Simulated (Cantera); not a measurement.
## Equilibrium for silicon oxide and oxynitride deposition: TEOS + N2O + N2

Charge: 1 mol TEOS, 2.1 mol N2O, 13 mol N2.

These are equilibrium values from Cantera (NASA tables, ideal gas, pure condensed phases), not measurements of a reactor. Candidate condensed phases: C, C6H6, C7H8, C8H18, H2O, Si, SiC, SiO2, Si2N2O, Si3N4; 151 gas species. The feed counts by its element totals alone. Rates play no part.

Stable condensed phases:

```
T in °C \ P in Pa
              5     15     45    140    410   1200   3700  11000  33000 100000
   1650       A      A      A      A      A      A      A      A      A      A
   1625       A      A      A      A      A      A      A      A      A      A
   1600       A      A      A      A      A      A      A      A      A      A
   1575       A      A      A      A      A      A      A      A      A      B
   1550       A      A      A      A      A      A      A      A      A      B
   1525       A      A      A      A      A      A      A      A      A      B
   1500       A      A      A      A      A      A      A      A      A      B
   1475       A      A      A      A      A      A      A      A      B      B
   1450       A      A      A      A      A      A      A      A      B      B
   1425       A      A      A      A      A      A      A      A      B      B
   1400       A      A      A      A      A      A      A      B      B      B
   1375       A      A      A      A      A      A      A      B      B      B
```

A: C + SiC; B: C + Si2N2O.
